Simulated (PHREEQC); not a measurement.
PHREEQC input (Pitzer model, pitzer.dat):

```
SOLUTION 1
  temp 25
  pressure 10
  units mol/kgw
  pH 7 charge
  Cl 0.00265
  Na 0.01965
  C(4) 0.017
END
```

Output:

```
Initial solution 1.

-----------------------------Solution composition------------------------------

	Elements           Molality       Moles

	C(4)              1.700e-02   1.700e-02
	Cl                2.650e-03   2.650e-03
	Na                1.965e-02   1.965e-02

----------------------------Description of solution----------------------------

                                       pH  =   8.196      Charge balance
                                       pe  =   4.000
    Specific Conductance (µS/cm,  25°C)  = 1770
                        Density (g/cm³)  =   0.99858
                               Volume (L)  =   1.00300
                        Activity of water  =   0.999
                 Ionic strength (mol/kgw)  =   1.987e-02
                       Mass of water (kg)  =   1.000e+00
                 Total alkalinity (eq/kg)  =   1.700e-02
                       Total CO2 (mol/kg)  =   1.700e-02
                       Temperature (°C)  =  25.00
                           Pressure (atm)  = 10.00
                  Electrical balance (eq)  =   1.222e-14
 Percent error, 100*(Cat-|An|)/(Cat+|An|)  =   0.00
                               Iterations  =  11
                         Gamma iterations  =   3
                      Osmotic coefficient  =   0.97805
                         Density of water  =   0.99745
                                  Total H  = 1.110290e+02
                                  Total O  = 5.555700e+01

----------------------------Distribution of species----------------------------

                                                    MacInnes  MacInnes
                                MacInnes       Log       Log       Log    mole V
   Species          Molality    Activity  Molality  Activity     Gamma  cm³/mol

   OH-             1.844e-06   1.600e-06    -5.734    -5.796    -0.062     -3.95
   H+              7.682e-09   6.373e-09    -8.115    -8.196    -0.081      0.00
   H2O             5.551e+01   9.993e-01     1.744    -0.000     0.000     18.06
C(4)          1.700e-02
   HCO3-           1.656e-02   1.591e-02    -1.781    -1.798    -0.017     24.89
   CO2             2.198e-04   2.205e-04    -3.658    -3.657     0.001     34.43
   CO3-2           2.179e-04   1.155e-04    -3.662    -3.937    -0.276     -3.26
Cl            2.650e-03
   Cl-             2.650e-03   2.303e-03    -2.577    -2.638    -0.061     18.18
Na            1.965e-02
   Na+             1.965e-02   1.791e-02    -1.707    -1.747    -0.040     -1.29

------------------------------Saturation indices-------------------------------

  Phase               SI** log IAP   log K(298 K,  10 atm)

  CO2(g)           -2.18     -3.66   -1.47  CO2
  H2O(g)           -1.50     -0.00    1.50  H2O
  Halite           -5.97     -4.38    1.58  NaCl
  Nahcolite        -3.14    -13.88  -10.74  NaHCO3
  Natron           -6.58     -7.43   -0.85  Na2CO3:10H2O
  Trona            -9.94    -21.31  -11.37  Na3H(CO3)2:2H2O

**For a gas, SI = log10(fugacity). Fugacity = pressure * phi / 1 atm.
  For ideal gases, phi = 1.
```

Precipitation was switched off in this run. Complexes and solids missing from the database can't appear. Rows of some solids may be left out of the saturation table. The pe isn't typed and stays at its default of 4, so the indices of metals, sulfur and redox gases mean little.
